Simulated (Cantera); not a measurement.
Cantera with NASA thermochemical tables; ideal gases at 1 bar, condensed phases pure. Values are per mole of reaction as written; species without (g) are pure solids or liquids, kept so even where they would boil at 1 bar.

**Question.** Between 300 and 1275 K, where is each reaction favourable under standard conditions?
- Zr + H2O2(g) → H2(g) + ZrO2(g)

**Answer.** 
- Zr + H2O2(g) → H2(g) + ZrO2(g): ΔG° is -189 kJ at 300 K and -319 kJ at 1275 K; it stays negative (K > 1). ΔH° is -155 kJ and ΔS° 128 J/K at 1275 K.
